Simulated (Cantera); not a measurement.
Feed: 1 mol Si, a varied amount of N2O, 4.5 mol H2, at 190 Pa.

Method: chemical equilibrium by Gibbs-energy minimisation in Cantera with the NASA 1993 tables (ideal gas, pure condensed phases). Candidate condensed phases: H2O, Si, SiO2, Si2N2O, Si3N4; 35 gas species. Mutual solubility and eutectic melting of coexisting phases are not modelled. The tables hold silica as quartz up to 1696 K and as liquid above; real silica turns to tridymite and cristobalite and melts near 1996 K. Equilibrium is a limit: real reactors are often held back by kinetics, nucleation or transport.

### Question
What condenses at these points (T in K, n(N2O) in mol): (1373, 0.77); (1598, 0.32); (1748, 0.43); (1973, 1.5); (1448, 0.77); (1898, 1.3); (1598, 0.77); (1823, 1.5)?

### Answer
```json
[
 {"T (K)": "1373", "n(N2O) in mol": "0.77", "condensed phases": "SiO2 + Si2N2O", "Si condensed (%)": "99.7"},
 {"T (K)": "1598", "n(N2O) in mol": "0.32", "condensed phases": "Si + Si2N2O", "Si condensed (%)": "87.9"},
 {"T (K)": "1748", "n(N2O) in mol": "0.43", "condensed phases": "Si", "Si condensed (%)": "56.5"},
 {"T (K)": "1973", "n(N2O) in mol": "1.5", "condensed phases": "gas only", "Si condensed (%)": "0.0"},
 {"T (K)": "1448", "n(N2O) in mol": "0.77", "condensed phases": "SiO2 + Si2N2O", "Si condensed (%)": "97.4"},
 {"T (K)": "1898", "n(N2O) in mol": "1.3", "condensed phases": "SiO2", "Si condensed (%)": "8.0"},
 {"T (K)": "1598", "n(N2O) in mol": "0.77", "condensed phases": "Si2N2O", "Si condensed (%)": "46.0"},
 {"T (K)": "1823", "n(N2O) in mol": "1.5", "condensed phases": "SiO2", "Si condensed (%)": "41.1"}
]
```
